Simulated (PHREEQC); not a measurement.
0.011 mol of Pyrite (FeS2) reacts with 1 kg of water holding 0.024 mol/kgw HCl at 25 °C by the database's rate law, with log area 1.4 (m² per mol), exponents 0.67, 0.5 (O2) and -0.11 (H+). Oxygen alone is held at its pressure in air (log pO2 = -0.68). No CO2 enters from the air. The run lets Fe(OH)3(a) precipitate or redissolve, and no other solid.

The numbers come from PHREEQC with the ion-association model, phreeqc.dat.

```tsv
time (s)	pH	dissolved Fe (mol/kgw)	dissolved S (mol/kgw)
8000	1.67	3.51e-7	7.02e-7
12700	1.67	5.57e-7	1.11e-6
20100	1.67	8.82e-7	1.76e-6
31800	1.67	1.39e-6	2.79e-6
80000	1.67	3.51e-6	7.02e-6
127000	1.67	5.57e-6	1.11e-5
201000	1.67	8.81e-6	1.76e-5
318000	1.67	1.39e-5	2.79e-5
505000	1.67	2.21e-5	4.43e-5
800000	1.67	3.51e-5	7.01e-5
2010000	1.67	8.79e-5	0.000176
3180000	1.67	0.000139	0.000278
5050000	1.67	0.000220	0.000440
8000000	1.67	0.000347	0.000694
```

Species that the database lacks are ignored.
